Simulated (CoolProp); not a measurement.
The fluid at 293.15 K and 0.272 MPa flows at 5.8 m/s in a round tube of 20 mm bore and 15 µm roughness, fully developed (64/Re and Nu = 3.66 if laminar; Colebrook and Gnielinski if turbulent). The same conditions are run with several fluids, on thermodynamics alone (safety and materials aside).

The numbers come from the reference Helmholtz-energy equation of state of each fluid (R227EA: Lemmon 2016; R1234yf: Lemmon 2022; R22: Kamei 1995; oxygen: Schmidt 1985; sulfur hexafluoride: Guder 2009) in CoolProp.

```
fluid                Reynolds number  Darcy friction factor  pressure drop (Pa/m)  heat-transfer coefficient (W/(m² K))  mass flow (kg/h)
-------------------  ---------------  ---------------------  --------------------  ------------------------------------  ----------------
R227EA                        212000                 0.0199                   347                                   284                 ?
R1234yf                       130000                 0.0207                   237                                     ?              89.3
R22                            86300                 0.0217                   184                                     ?              66.1
oxygen                             ?                      ?                  82.2                                  72.8              23.5
sulfur hexafluoride           130000                 0.0207                   294                                   185               111
```

**Question.** Complete the blanks.

**Answer.** 
- R227EA, mass flow (kg/h): 136
- R1234yf, heat-transfer coefficient (W/(m² K)): 202
- R22, heat-transfer coefficient (W/(m² K)): 116
- oxygen, Reynolds number: 20400
- oxygen, Darcy friction factor: 0.0273

Transport values come from each fluid's own correlations; those of R227EA, R1234yf, R22 are estimates that may be off by 10 % or more.
